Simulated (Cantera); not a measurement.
Standard-state values (1 bar) from the NASA 1993 polynomials, evaluated with Cantera. Values are per mole of reaction as written; species without (g) are pure solids or liquids, kept so even where they would boil at 1 bar.

H(g) + HgO → OH(g) + Hg

```
T (K)  ΔH° (kJ)  ΔS° (J/K)  ΔG° (kJ)  log10 K
-----  --------  ---------  --------  -------
425       -89.2       71.2    -119.4    14.68
475           ?          ?         ?        ?
525           ?          ?         ?        ?
575           ?          ?         ?        ?
625       -92.4       65.0    -133.0    11.12
675           ?          ?         ?        ?
```

Q: Some entries are withheld; supply them.

A: 
- 475, ΔH° (kJ): -89.9
- 475, ΔS° (J/K): 69.6
- 475, ΔG° (kJ): -122.9
- 475, log10 K: 13.52
- 525, ΔH° (kJ): -90.6
- 525, ΔS° (J/K): 68.1
- 525, ΔG° (kJ): -126.4
- 525, log10 K: 12.57
- 575, ΔH° (kJ): -91.5
- 575, ΔS° (J/K): 66.5
- 575, ΔG° (kJ): -129.8
- 575, log10 K: 11.79
- 675, ΔH° (kJ): -93.4
- 675, ΔS° (J/K): 63.5
- 675, ΔG° (kJ): -136.3
- 675, log10 K: 10.54
